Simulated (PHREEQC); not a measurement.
PHREEQC input (ion-association model, phreeqc.dat):

```
SOLUTION 1
  temp 6.6
  units mol/kgw
  pH 7 charge
  C(4) 0.032
  K 0.032
  B 0.00164
  Na 0.00082
  Cl 0.17
  Li 0.17
END
```

Output (species under 1e-08 mol/kgw left out):

```
Initial solution 1.

-----------------------------Solution composition------------------------------

	Elements           Molality       Moles

	B                 1.640e-03   1.640e-03
	C(4)              3.200e-02   3.200e-02
	Cl                1.700e-01   1.700e-01
	K                 3.200e-02   3.200e-02
	Li                1.700e-01   1.700e-01
	Na                8.200e-04   8.200e-04

----------------------------Description of solution----------------------------

                                       pH  =   8.543      Charge balance
                                       pe  =   4.000
    Specific Conductance (µS/cm,   7°C)  = 11415
                        Density (g/cm³)  =   1.00647
                               Volume (L)  =   1.00403
                        Activity of water  =   0.993
                 Ionic strength (mol/kgw)  =   2.036e-01
                       Mass of water (kg)  =   1.000e+00
                 Total alkalinity (eq/kg)  =   3.282e-02
                       Total CO2 (mol/kg)  =   3.200e-02
                       Temperature (°C)  =   6.60
                  Electrical balance (eq)  =  -2.190e-17
 Percent error, 100*(Cat-|An|)/(Cat+|An|)  =  -0.00
                               Iterations  =   7
                                  Total H  = 1.110481e+02
                                  Total O  = 5.560694e+01

----------------------------Distribution of species----------------------------

                                               Log       Log       Log    mole V
   Species          Molality    Activity  Molality  Activity     Gamma  cm³/mol

   OH-             1.052e-06   7.490e-07    -5.978    -6.126    -0.148     -4.79
   H2O             5.551e+01   9.931e-01     1.744    -0.003     0.000     18.02
B             1.640e-03
   H3BO3           1.372e-03   1.438e-03    -2.863    -2.842     0.020     37.38
   H2BO3-          2.682e-04   2.017e-04    -3.571    -3.695    -0.124     (0)
C(4)          3.200e-02
   HCO3-           3.104e-02   2.329e-02    -1.508    -1.633    -0.125     23.57
   CO3-2           7.516e-04   2.385e-04    -3.124    -3.623    -0.499     -6.52
   CO2             2.022e-04   2.119e-04    -3.694    -3.674     0.020     33.47
   NaHCO3          8.523e-06   8.932e-06    -5.069    -5.049     0.020      1.80
   NaCO3-          1.340e-06   1.008e-06    -5.873    -5.997    -0.124     -2.53
Cl            1.700e-01
   Cl-             1.700e-01   1.225e-01    -0.770    -0.912    -0.142     17.45
K             3.200e-02
   K+              3.200e-02   2.294e-02    -1.495    -1.639    -0.145      8.53
Li            1.700e-01
   Li+             1.700e-01   1.293e-01    -0.770    -0.888    -0.119     -0.46
Na            8.200e-04
   Na+             8.101e-04   6.103e-04    -3.091    -3.214    -0.123     -2.16
   NaHCO3          8.523e-06   8.932e-06    -5.069    -5.049     0.020      1.80
   NaCO3-          1.340e-06   1.008e-06    -5.873    -5.997    -0.124     -2.53

------------------------------Saturation indices-------------------------------

  Phase               SI** log IAP   log K(279 K,   1 atm)

  CO2(g)           -2.46     -3.67   -1.22  CO2
  H2(g)           -25.11    -28.15   -3.04  H2
  H2O(g)           -2.01     -0.00    2.01  H2O
  Halite           -5.68     -4.13    1.55  NaCl
  O2(g)           -39.68    -42.41   -2.73  O2
  Sylvite          -3.35     -2.55    0.80  KCl

**For a gas, SI = log10(fugacity). Fugacity = pressure * phi / 1 atm.
  For ideal gases, phi = 1.
```

No solid was allowed to form. At this temperature some constants are extrapolated from 25 °C, and those without enthalpy data are left unchanged. Rows of some solids may be left out of the saturation table. The pe isn't typed and stays at its default of 4, so the indices of metals, sulfur and redox gases mean little. Solids whose constants lack an enthalpy keep their 25 °C log K in the table.
